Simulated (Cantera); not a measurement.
# Reactions in the system Cl-H-N-Ti

Standard-state values (1 bar) from the NASA 1993 polynomials, evaluated with Cantera. Values are per mole of reaction as written; species without (g) are pure solids or liquids, kept so even where they would boil at 1 bar.

4 NH3(g) + 3 TiCl3 = N(g) + 3 NH4Cl + 3 TiCl2

```
T (K)  ΔH° (kJ)  ΔS° (J/K)  ΔG° (kJ)  log10 K
-----  --------  ---------  --------  -------
425       342.1     -461.2     538.1   -66.14
475       358.5     -425.2     560.5   -61.63
525       361.1     -420.0     581.6   -57.86
575       364.2     -414.3     602.4   -54.73
625       367.9     -408.1     623.0   -52.07
675       372.2     -401.6     643.3   -49.78
```
